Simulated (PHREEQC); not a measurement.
Part of a PHREEQC output (ion-association model, wateq4f.dat) (species under 1e-09 mol/kgw left out):

```
Initial solution 1.

-----------------------------Solution composition------------------------------

	Elements           Molality       Moles

	F                 9.463e-01   9.463e-01
	N(-3)             4.707e-01   4.707e-01
	S(6)              1.400e-01   1.400e-01
	Si                3.400e-04   3.400e-04

----------------------------Description of solution----------------------------

                                       pH  =   2.515      Charge balance
                                       pe  =   4.000
                        Activity of water  =   0.980
                 Ionic strength (mol/kgw)  =   4.644e-01
                       Mass of water (kg)  =   1.000e+00
                 Total alkalinity (eq/kg)  =  -7.557e-01
                       Temperature (°C)  =  20.00
                  Electrical balance (eq)  =   1.897e-17
 Percent error, 100*(Cat-|An|)/(Cat+|An|)  =   0.00
                               Iterations  =  16
                                  Total H  = 1.136495e+02
                                  Total O  = 5.606622e+01

----------------------------Distribution of species----------------------------

                                               Log       Log       Log    mole V
   Species          Molality    Activity  Molality  Activity     Gamma  cm³/mol

   H+              3.975e-03   3.054e-03    -2.401    -2.515    -0.115      0.00
   H2O             5.551e+01   9.798e-01     1.744    -0.009     0.000     18.05
F             9.463e-01
   HF              2.416e-01   2.688e-01    -0.617    -0.571     0.046     (0)
   H2F2            2.022e-01   2.250e-01    -0.694    -0.648     0.046     (0)
   F-              1.002e-01   6.416e-02    -0.999    -1.193    -0.193     (0)
   HF2-            9.907e-02   6.346e-02    -1.004    -1.197    -0.193     (0)
   SiF6-2          3.400e-04   7.588e-05    -3.469    -4.120    -0.651     (0)
N(-3)         4.707e-01
   NH4+            3.980e-01   2.920e-01    -0.400    -0.535    -0.135     (0)
   NH4SO4-         7.266e-02   4.994e-02    -1.139    -1.302    -0.163     (0)
   NH3             3.804e-08   3.804e-08    -7.420    -7.420     0.000     (0)
S(6)          1.400e-01
   NH4SO4-         7.266e-02   4.994e-02    -1.139    -1.302    -0.163     (0)
   SO4-2           6.208e-02   1.327e-02    -1.207    -1.877    -0.670     (0)
   HSO4-           5.262e-03   3.542e-03    -2.279    -2.451    -0.172     (0)
Si            3.400e-04
   SiF6-2          3.400e-04   7.588e-05    -3.469    -4.120    -0.651     (0)

------------------------------Saturation indices-------------------------------

  Phase               SI** log IAP   log K(293 K,   1 atm)

  Chalcedony      -13.69    -17.30   -3.61  SiO2
  Cristobalite    -13.65    -17.30   -3.66  SiO2
  H2(g)           -13.03    -16.16   -3.13  H2
  H2O(g)           -1.65     -0.01    1.64  H2O
  NH3(g)           -9.29     -7.42    1.87  NH3
  O2(g)           -58.87    -61.72   -2.85  O2
  Quartz          -13.25    -17.30   -4.06  SiO2
  Silicagel       -14.23    -17.30   -3.07  SiO2
  SiO2(a)         -14.55    -17.30   -2.75  SiO2

**For a gas, SI = log10(fugacity). Fugacity = pressure * phi / 1 atm.
  For ideal gases, phi = 1.
```

### Question
What share of the F does its main species hold, and what mean charge does dissolved F carry?

### Answer
H2F2 holds 43 % of the F; over all its species the charge per F is -0.21.

This is a speciation only: nothing precipitates in the calculation. Species that the database lacks are ignored. wateq4f.dat counts part of the HF as a dimer, H2F2, which phreeqc.dat doesn't know; its constant is uncertain. SiF6-2 is the database's only silicon fluoride. Rows of some solids may be left out of the saturation table. The pe isn't typed and stays at its default of 4, so the indices of metals, sulfur and redox gases mean little.
